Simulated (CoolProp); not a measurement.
A simple Rankine cycle with acetone: condensing at 299.15 K, boiler at 0.299 MPa, turbine inlet 404.9 K, turbine efficiency 0.9, pump efficiency 0.6, no recuperator. Each further row changes one setting.

Computed with CoolProp (reference Helmholtz-energy equation of state, Lemmon 2006). It is a short technical equation, of lower accuracy than the large ones.

```csv
case,thermal efficiency (%),net work (kJ/kg),heat in (kJ/kg),turbine exit temperature (K),volume ratio over the turbine
as stated,14.8,100,677,330.0,7.97
turbine inlet 424.9 K,14.9,106,712,349.9,7.99
condensing temperature 291.15 K,16.5,114,694,319.2,11.0
boiler pressure 0.209 MPa,12.7,86.6,682,342.6,5.68
turbine efficiency 0.8,13.1,88.9,677,337.8,8.17
```
